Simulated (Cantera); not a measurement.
Input: 1 mol Al, a varied amount of H2O, 22 mol N2, held at 94.0 Pa.

Equilibrium computed with Cantera from the NASA thermochemical tables; the gas is ideal and each condensed phase is pure. Candidate condensed phases: Al, AlN, Al2O3, H2O; 35 gas species. Mutual solubility and eutectic melting of coexisting phases are not modelled. Condensed phases not in the tables: aluminium oxynitride. Rates play no part.

Stable condensed phases, one row left out:

```
T in K \ n(H2O) in mol
         0.23 0.27 0.31 0.37 0.43  0.5 0.58 0.67 0.79 0.92  1.1  1.2  1.4
   1998     A    A    A    A    A    A    A    A    A    A    A    A    A
   1848     B    A    A    A    A    A    A    A    A    A    A    A    A
   1773     C    C    C    C    C    C    C    C    C    C    C    C    A
   1698     C    C    C    C    C    C    C    C    C    C    C    C    C
   1623     C    C    C    C    C    C    C    C    C    C    C    C    C
   1548     C    C    C    C    C    C    C    C    C    C    C    C    C
   1473     C    C    C    C    C    C    C    C    C    C    C    C    C
   1398     C    C    C    C    C    C    C    C    C    C    C    C    C
   1323     C    C    C    C    C    C    C    C    C    C    C    C    C
   1248     C    C    C    C    C    C    C    C    C    C    C    C    C
```

A: Al2O3; B: gas only; C: AlN + Al2O3.

Task: Give the row for 1923 K.

Result: 0.23: gas only; 0.27: Al2O3; 0.31: Al2O3; 0.37: Al2O3; 0.43: Al2O3; 0.5: Al2O3; 0.58: Al2O3; 0.67: Al2O3; 0.79: Al2O3; 0.92: Al2O3; 1.1: Al2O3; 1.2: Al2O3; 1.4: Al2O3.
